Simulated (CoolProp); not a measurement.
The fluid at 293.15 K and 1.8 MPa flows at 1.9 m/s in a round tube of 10 mm bore and 15 µm roughness, fully developed (64/Re and Nu = 3.66 if laminar; Colebrook and Gnielinski if turbulent). The same conditions are run with several fluids, on thermodynamics alone (safety and materials aside).

Computed with CoolProp (reference Helmholtz-energy equation of state of each fluid (ethane: Bücker 2006; CHF3 (R23): Penoncello 2003; oxygen: Schmidt 1985; nitrogen: Span 2000; C2F6 (R116): Lemmon 2006)).

```tsv
fluid	Reynolds number	Darcy friction factor	pressure drop (Pa/m)	heat-transfer coefficient (W/(m² K))	mass flow (kg/h)
ethane	___	0.0252	121	342	14.2
CHF3 (R23)	77800	0.0242	270	___	33.2
oxygen	22000	0.0284	___	170	12.9
nitrogen	22100	0.0284	106	167	___
C2F6 (R116)	173000	0.0230	555	734	72.0
```

Question: Fill in the missing entries.

Answer: 
- ethane, Reynolds number: 51400
- CHF3 (R23), heat-transfer coefficient (W/(m² K)): 350
- oxygen, pressure drop (Pa/m): 123
- nitrogen, mass flow (kg/h): 11.2

Transport values come from each fluid's own correlations; those of C2F6 (R116) are estimates that may be off by 10 % or more.
